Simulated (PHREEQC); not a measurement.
Solution (65 °C): 0.28 mol KI, 0.00018 mol (NH4)2SO4 and 0.00037 mol CaBr2 per kg of water. Closed to the air; pH follows from the charge balance.

Model: ion-association model, wateq4f.dat, run in PHREEQC.

### Question
The ionic strength comes out as 0.281 mol/kgw. What activity coefficients do K+, SO4-2, KSO4-, Br-, I- get?

### Answer
K+ 0.67, SO4-2 0.23, KSO4- 0.71, Br- 0.72, I- 0.72.

No solid was allowed to form. Complexes and solids missing from the database can't appear. At this temperature some constants are extrapolated from 25 °C, and those without enthalpy data are left unchanged.
